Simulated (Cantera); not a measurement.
Predominance diagram of Ca at 1900 K against the partial pressures of O₂ and Br₂ (log10, bar). Source: NASA polynomial tables (part measured, part estimated), evaluated in Cantera. Candidates: Ca(l), CaBr₂(l), CaO(s). Only these pure phases compete in this equilibrium. Not in the tables: oxide halides.

```
log p(Br₂) \ log p(O₂)
        columns: -7, -6.7, -6.3, -6, -5.7, -5.3, -5, -4.7, -4.3, -4, -3.7, -3.3, -3, -2.7, -2.3, -2, -1.7, -1.3, -1, -0.7, -0.3, 0
      0  A A A A A A A A A A A A A A A A A A A A A A
   -1.1  A A A A A A A A A A A A A A A A A A A A B B
   -2.2  A A A A A A A A A A A A A A B B B B B B B B
   -3.3  A A A A A A A B B B B B B B B B B B B B B B
   -4.4  A B B B B B B B B B B B B B B B B B B B B B
   -5.6  B B B B B B B B B B B B B B B B B B B B B B
   -6.7  B B B B B B B B B B B B B B B B B B B B B B
   -7.8  B B B B B B B B B B B B B B B B B B B B B B
   -8.9  B B B B B B B B B B B B B B B B B B B B B B
    -10  B B B B B B B B B B B B B B B B B B B B B B
```

A: CaBr₂(l); B: CaO(s).
